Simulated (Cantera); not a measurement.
A closed system holds: 1 mol C2F6, 0.041 mol CH4, equilibrated at 3050 K and 100000 Pa.

These are equilibrium values from Cantera (NASA tables, ideal gas, pure condensed phases), not measurements of a reactor. Candidate condensed phases: C, C6H6, C7H8, C8H18; 95 gas species. The feed counts by its element totals alone. The tables' values for C2F4 are old estimates; treat these amounts as uncertain. Gases not in the tables: C2F6 and larger saturated fluorocarbons. Equilibrium is a limit: real reactors are often held back by kinetics, nucleation or transport.

Base state: CF2 0.459, F 0.406, HF 0.0442, CF4 0.0379, CF 0.0305, CF3 0.0220, C2F2 0.000173, C3 0.000106 (mole fractions); condensed: gas only.

### Question
What changes in the equilibrium state with this change: temperature from 3050 K to 2373 K?

### Answer
```tsv
species	before	after
CF4	0.0379	0.739
CF2	0.459	0.128
HF	0.0442	0.0925
F	0.406	0.0210
CF	0.0305	0.000454
CF3	0.0220	0.0192
C2	1.85e-5	5.56e-9
C	4.74e-5	2.64e-8
C3	0.000106	6.18e-8
F2	2.28e-5	4.15e-7
C2F2	0.000173	7.58e-6
C(graphite), mol	0	0.469
```

### Question
What changes in the equilibrium state with this change: pressure from 100000 Pa to 330 Pa?

### Answer
| species | before | after |
|---|---|---|
| F | 0.406 | 0.802 |
| CF | 0.0305 | 0.0753 |
| C3 | 0.000106 | 0.0629 |
| CF2 | 0.459 | 0.00738 |
| CF4 | 0.0379 | 2.58e-8 |
| CF3 | 0.0220 | 2.30e-6 |
| C | 4.74e-5 | 0.0180 |
| HF | 0.0442 | 0.0230 |
| C2F4 | 4.00e-5 | <1e-9 |
| C5 | 7.68e-7 | 0.000718 |
| C4 | 2.40e-7 | 0.000179 |
| C2 | 1.85e-5 | 0.00880 |
| C2H | 1.12e-7 | 1.41e-5 |

### Question
What changes in the equilibrium state with this change: pressure from 100000 Pa to 200 Pa?

### Answer
| species | before | after |
|---|---|---|
| F | 0.406 | 0.808 |
| CF | 0.0305 | 0.0643 |
| C3 | 0.000106 | 0.0631 |
| CF2 | 0.459 | 0.00385 |
| CF4 | 0.0379 | 5.02e-9 |
| CF3 | 0.0220 | 7.32e-7 |
| C2 | 1.85e-5 | 0.0104 |
| C | 4.74e-5 | 0.0251 |
| HF | 0.0442 | 0.0216 |
| C2F4 | 4.00e-5 | <1e-9 |
| C5 | 7.68e-7 | 0.000517 |
